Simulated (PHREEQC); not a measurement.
Predominance of As at 25 °C: total As 1e-06 mol/kgw, in an inert sodium salt; pH is set by adding NaOH or an inert acid, and the ionic strength runs from 0.0010 to 0.14 mol/kgw over the map. No CO2 enters from the air. The second axis is pe, inside the stability field of water, with full redox equilibrium. Only these solids could form: Arsenolite, As_native.  Each point names the form that holds most of the As.

Computed with PHREEQC (ion-association model, wateq4f.dat).

### Question
Which form predominates at each of these points? (1) pH 13, pe -2 (Eh -0.12 V); (2) pH 1, pe 0 (Eh 0.00 V); (3) pH 13, pe 5 (Eh 0.30 V); (4) pH 1, pe 14 (Eh 0.83 V).

### Answer
(1) AsO4-3; (2) As_native (solid); (3) AsO4-3; (4) H3AsO4 (aq).

Phases and species missing from the database can't appear, and slow reactions may keep a real system off this map.
